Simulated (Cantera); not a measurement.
What does this Cantera script print?

```python
import numpy as np
import cantera as ct

gas_names = """
    C CCL CCL2 CCL3 CCL4 CH CHCL CHCL3 CH2 CH2CL2 CH3 CH3CL CH4 C2 C2CL2 C2CL4 C2CL6 C2H C2HCL
    C2H2,acetylene C2H2,vinylidene C2H3,vinyl C2H4 C2H5 C2H6 C3 C3H3,propargyl C3H4,allene C3H4,propyne
    C3H4,cyclo- C3H5,allyl C3H6,propylene C3H6,cyclo- C3H7,n-propyl C3H7,i-propyl C3H8 C4 C4H2
    C4H4,1,3-cyclo- C4H6,butadiene C4H6,2-butyne C4H6,cyclo- C4H8,1-butene C4H8,cis2-buten
    C4H8,tr2-butene C4H8,isobutene C4H8,cyclo- C4H9,n-butyl C4H9,i-butyl C4H9,s-butyl C4H9,t-butyl
    C4H10,isobutane C4H10,n-butane C5 C5H6,1,3cyclo- C5H8,cyclo- C5H10,1-pentene C5H10,cyclo-
    C5H11,pentyl C5H11,t-pentyl C5H12,n-pentane C5H12,i-pentane CH3C(CH3)2CH3 C6H2 C6H5,phenyl C6H6
    C6H10,cyclo- C6H12,1-hexene C6H12,cyclo- C6H13,n-hexyl C7H7,benzyl C7H8 C7H14,1-heptene
    C7H15,n-heptyl C7H16,n-heptane C8H8,styrene C8H10,ethylbenz C8H16,1-octene C8H17,n-octyl
    C8H18,isooctane C8H18,n-octane C9H19,n-nonyl C10H8,naphthale C10H21,n-decyl C12H9,o-bipheny
    C12H10,bipheny CL CL2 H HCL H2 Si SiC SiC2 SiC4H12 SiCL SiCL2 SiCL3 SiCL4 SiH SiHCL3 SiH2 SiH2CL2
    SiH3 SiH3CL SiH4 Si2 Si2C Si3
""".split()
cond_names = """
    C(gr) C6H6(L) C7H8(L) C8H18(L),n-octa Si(cr) Si(L) SiC(b)
""".split()


def load(file, names, dense=False):
    # The tables refer to 1 bar. Condensed volumes are neglected.
    table = {s.name: s for s in ct.Species.list_from_file(file)}
    out = []
    for n in names:
        d = dict(table[n].input_data)
        d["thermo"] = dict(d["thermo"], **{"reference-pressure": 1e5})
        if dense:
            d["equation-of-state"] = {"model": "constant-volume", "density": "1e6 g/cm^3"}
        out.append(ct.Species.from_dict(d))
    return out


gas = ct.Solution(thermo="ideal-gas", species=load("nasa_gas.yaml", gas_names))
cond = {s.name: ct.Solution(thermo="fixed-stoichiometry", species=[s], name=s.name)
        for s in load("nasa_condensed.yaml", cond_names, dense=True)}
atoms = {
    '(CH3)2SiCl2': {'C': 2, 'H': 6, 'Si': 1, 'CL': 2},
    'C2H4': {'C': 2, 'H': 4},
    'H2': {'H': 2},
}
top_T = {'C(gr)': 4500, 'SiC(b)': 3050}  # K; cautious upper limits of use, not melting points


def equilibrate(T, P, feed):
    n = {}
    for name, mol in feed.items():
        for a, k in atoms[name].items():
            n[a] = n.get(a, 0.0) + k * mol
    gas.TPX = T, P, n
    mass = sum(n.values()) * gas.mean_molecular_weight
    gas.equilibrate("TP")
    valid = [c for c in cond.values() if c.min_temp <= T <= top_T.get(c.name, c.max_temp)]
    mix = ct.Mixture([(gas, mass / gas.mean_molecular_weight)] + [(c, 0.0) for c in valid])
    mix.T, mix.P = T, P
    mix.equilibrate("TP", solver="vcs", rtol=1e-11, max_steps=5000)
    return mix


results = []
feed = {'(CH3)2SiCl2': 1, 'C2H4': 0.21, 'H2': 43}  # mol
P = 18000  # Pa
for T in [1173, 1273, 1373, 1473, 1573, 1673, 1773, 1873, 1973, 2073, 2173, 2273]:
    mix = equilibrate(T, P, feed)
    results.append((T, P, feed, dict(zip(mix.species_names, mix.species_moles))))
    x = sorted(zip(gas.X, gas.species_names), reverse=True)
    print(f"T = {T:g} K  P = {P:g} Pa  gas = {mix.phase_moles(0):.4g} mol")
    print("   x: " + "  ".join(f"{s} {v:.3e}" for v, s in x if v > 0.0001))
    print("   condensed (mol): " + ("  ".join(f"{mix.phase(i).name} {mix.phase_moles(i):.4g}"
          for i in range(1, mix.n_phases) if mix.phase_moles(i) > 1e-12) or "none"))
```

Output:

```
T = 1173 K  P = 18000 Pa  gas = 47.27 mol
   x: H2 9.546e-01  HCL 4.213e-02  CH4 3.191e-03
   condensed (mol): C(gr) 1.272  SiC(b) 0.9974
T = 1273 K  P = 18000 Pa  gas = 47.35 mol
   x: H2 9.563e-01  HCL 4.217e-02  CH4 1.546e-03
   condensed (mol): C(gr) 1.348  SiC(b) 0.9988
T = 1373 K  P = 18000 Pa  gas = 47.38 mol
   x: H2 9.570e-01  HCL 4.215e-02  CH4 8.300e-04
   condensed (mol): C(gr) 1.382  SiC(b) 0.9986
T = 1473 K  P = 18000 Pa  gas = 47.4 mol
   x: H2 9.573e-01  HCL 4.211e-02  CH4 4.844e-04
   condensed (mol): C(gr) 1.398  SiC(b) 0.998
T = 1573 K  P = 18000 Pa  gas = 47.41 mol
   x: H2 9.575e-01  HCL 4.206e-02  CH4 3.027e-04
   condensed (mol): C(gr) 1.407  SiC(b) 0.997
T = 1673 K  P = 18000 Pa  gas = 47.42 mol
   x: H2 9.574e-01  HCL 4.199e-02  H 2.626e-04  CH4 2.003e-04
   condensed (mol): C(gr) 1.41  SiC(b) 0.9957
T = 1773 K  P = 18000 Pa  gas = 47.43 mol
   x: H2 9.570e-01  HCL 4.189e-02  H 6.560e-04  CH4 1.390e-04  C2H2,acetylene 1.340e-04  SiCL2 1.252e-04
   condensed (mol): C(gr) 1.407  SiC(b) 0.9939
T = 1873 K  P = 18000 Pa  gas = 47.45 mol
   x: H2 9.561e-01  HCL 4.175e-02  H 1.488e-03  C2H2,acetylene 2.984e-04  SiCL2 1.696e-04  CH4 1.003e-04
   condensed (mol): C(gr) 1.395  SiC(b) 0.9916
T = 1973 K  P = 18000 Pa  gas = 47.49 mol
   x: H2 9.543e-01  HCL 4.156e-02  H 3.107e-03  C2H2,acetylene 6.113e-04  SiCL2 2.217e-04  CL 1.011e-04
   condensed (mol): C(gr) 1.37  SiC(b) 0.9884
T = 2073 K  P = 18000 Pa  gas = 47.57 mol
   x: H2 9.509e-01  HCL 4.127e-02  H 6.045e-03  C2H2,acetylene 1.165e-03  SiCL2 2.809e-04  CL 1.937e-04
   condensed (mol): C(gr) 1.323  SiC(b) 0.9828
T = 2173 K  P = 18000 Pa  gas = 47.7 mol
   x: H2 9.450e-01  HCL 4.085e-02  H 1.106e-02  C2H2,acetylene 2.085e-03  CL 3.488e-04  SiCL2 3.457e-04  Si 1.551e-04
   condensed (mol): C(gr) 1.246  SiC(b) 0.9702
T = 2273 K  P = 18000 Pa  gas = 47.93 mol
   x: H2 9.352e-01  HCL 4.022e-02  H 1.915e-02  C2H2,acetylene 3.526e-03  CL 5.946e-04  Si 5.407e-04  SiCL2 4.137e-04
   condensed (mol): C(gr) 1.133  SiC(b) 0.9361
```

Method: chemical equilibrium by Gibbs-energy minimisation in Cantera with the NASA 1993 tables (ideal gas, pure condensed phases). The feed counts by its element totals alone. The tables' values for SiCl are old estimates; treat these amounts as uncertain. Gases not in the tables: Si2H6 and higher silanes.
